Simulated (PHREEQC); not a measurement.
Model water analysis in mg/L, 25 °C, pH 4.02, pe 11.8:

```json
[
 {"constituent": "Na", "mg/L": "160"},
 {"constituent": "K", "mg/L": "46.8"},
 {"constituent": "Ca", "mg/L": "79.8"},
 {"constituent": "Mg", "mg/L": "103"},
 {"constituent": "Cl", "mg/L": "222"},
 {"constituent": "S(6) as SO4", "mg/L": "699"},
 {"constituent": "Ba", "mg/L": "0.469"},
 {"constituent": "Mn(2)", "mg/L": "1.46"}
]
```

Valence states are taken as typed.

The numbers come from PHREEQC with the ion-association model, phreeqc.dat.

Each row changes one thing in this solution. No solid was allowed to form.

```tsv
case	ionic strength (mol/kgw)	SO4-2 (mol/kgw)	Mg+2 (mol/kgw)	Ca+2 (mol/kgw)	MgSO4 (mol/kgw)	CaSO4 (mol/kgw)	SI of Gypsum (CaSO4:2H2O)	SI of Halite (NaCl)
as made	0.0276	0.00550	0.00306	0.00155	0.00118	0.000445	-1.02	-6.07
S(6) from 699 to 350 mg/L	0.0231	0.00261	0.00354	___	0.000700	0.000257	-1.26	-6.06
temperature from 25 to 70 °C at the same typed pH	___	0.00463	0.00230	___	0.00195	0.000472	-1.01	-6.11
Mg from 103 to 309 mg/L	0.0396	0.00430	0.0102	0.00168	0.00256	0.000314	-1.17	-6.09
```

**Question.** What belongs in the gaps?

**Answer.** 
- S(6) from 699 to 350 mg/L, Ca+2 (mol/kgw): 0.00174
- temperature from 25 to 70 °C at the same typed pH, ionic strength (mol/kgw): 0.0242
- temperature from 25 to 70 °C at the same typed pH, Ca+2 (mol/kgw): 0.00152

Complexes and solids missing from the database can't appear. Some of these states are supersaturated (in Barite, for instance). At this temperature some constants are extrapolated from 25 °C, and those without enthalpy data are left unchanged.
